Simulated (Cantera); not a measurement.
Standard-state values (1 bar) from the NASA 1993 polynomials, evaluated with Cantera. Values are per mole of reaction as written; species without (g) are pure solids or liquids, kept so even where they would boil at 1 bar.

Question: Between 950 and 1550 K, where is each reaction favourable under standard conditions?
- CrO3(g) + NO2(g) ⇌ CrN + 5 O(g)

Answer: 
- CrO3(g) + NO2(g) ⇌ CrN + 5 O(g): ΔG° is 1046 kJ at 950 K and 811 kJ at 1550 K; it stays positive (K < 1). ΔH° is 1427 kJ and ΔS° 398 J/K at 1550 K.
